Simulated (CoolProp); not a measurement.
50 sccm (0 °C, 1 atm) of nitrogen bubbles through liquid n-dodecane at 368.5 K and leaves saturated at a total pressure of 0.0141 MPa (ideal gas phase). Each further row changes one setting.

Model: reference Helmholtz-energy equation of state, Lemmon 2004, in CoolProp. It is a short technical equation, of lower accuracy than the large ones.

| case | vapour pressure (kPa) | mole fraction of vapour | delivery (mg/min) | delivery (sccm) | change of delivery for a bath 1 K warmer (%) |
|---|---|---|---|---|---|
| as stated | 1.62 | 0.115 | 49.3 | 6.49 | 5.7 |
| bath temperature 373.5 K | 2.06 | 0.146 | 65.0 | 8.56 | 5.7 |
| total pressure 0.0282 MPa | 1.62 | 0.0575 | 23.2 | 3.05 | 5.3 |
